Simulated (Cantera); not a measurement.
Standard-state values (1 bar) from the NASA 1993 polynomials, evaluated with Cantera. Values are per mole of reaction as written; species without (g) are pure solids or liquids, kept so even where they would boil at 1 bar.

Ni₃S₂ → 2 Ni + NiS₂

```
T (K)  ΔH° (kJ)  ΔS° (J/K)  ΔG° (kJ)  log10 K
-----  --------  ---------  --------  -------
2350       65.4      -47.8     177.8    -3.95
2450       63.1      -48.8     182.6    -3.89
2550        [?]        [?]       [?]      [?]
2650       58.5      -50.6     192.5    -3.80
2750       56.2      -51.4     197.7    -3.75
2850       53.9      -52.3     202.8    -3.72
2950        [?]        [?]       [?]      [?]
```

Q: Some entries are withheld; supply them.

A: 
- 2550, ΔH° (kJ): 60.8
- 2550, ΔS° (J/K): -49.7
- 2550, ΔG° (kJ): 187.5
- 2550, log10 K: -3.84
- 2950, ΔH° (kJ): 51.6
- 2950, ΔS° (J/K): -53.1
- 2950, ΔG° (kJ): 208.1
- 2950, log10 K: -3.68
